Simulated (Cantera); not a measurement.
## Premixed flame

A freely propagating, adiabatic, planar premixed flame of C₂H₆ : O₂ : N₂ = 1 : 5.15 : 19.4 (molar parts), unburnt at 575 K and 34000 Pa; mixture-averaged transport, grid criteria slope 0.08 and curve 0.16, no radiation.

Cantera simulation using GRI-Mech 3.0 (53 species, 325 reactions); the numbers are that mechanism's predictions, not measurements. Burning velocities carry a grid error of a few per cent, more on coarse grids.

```tsv
z (mm)	T (K)	u (m/s)	x C₂H₆	x O₂	x NO	x N₂O	x C₂H₂	x CO
-2.81	575	1.08	0.0391	0.201	<1e-8	<1e-8	<1e-8	5.06e-6
-1.87	577	1.09	0.0391	0.201	<1e-8	<1e-8	1.08e-7	5.38e-5
-1.40	583	1.10	0.0389	0.200	<1e-8	<1e-8	5.85e-7	0.000240
-0.936	625	1.18	0.0381	0.196	1.84e-8	<1e-8	5.06e-6	0.00154
-0.468	896	1.72	0.0287	0.172	2.37e-7	<1e-8	5.51e-5	0.0116
-0.234	1222	2.39	0.0138	0.141	6.46e-7	1.17e-8	0.000151	0.0260
0	1545	3.06	0.00134	0.105	1.37e-6	2.84e-8	0.000230	0.0414
0.234	1664	3.30	9.30e-6	0.0843	2.29e-6	5.37e-8	3.58e-5	0.0398
0.468	1697	3.35	2.11e-8	0.0764	3.09e-6	7.38e-8	1.22e-6	0.0318
0.936	1740	3.42	<1e-8	0.0707	4.42e-6	8.82e-8	<1e-8	0.0211
1.87	1798	3.51	<1e-8	0.0673	6.68e-6	9.44e-8	<1e-8	0.0135
3.74	1867	3.63	<1e-8	0.0655	1.03e-5	1.08e-7	<1e-8	0.0100
7.49	1935	3.75	<1e-8	0.0642	1.58e-5	1.31e-7	<1e-8	0.00718
```
x: mole fraction of selected species; z is measured from the peak of heat release.

The laminar burning velocity is 108 cm/s and the thermal thickness is 0.936 mm. The peak x(C₂H₂) comes out as 0.000241, the peak x(CO) is 0.0428 and the grid points comes out as 141.
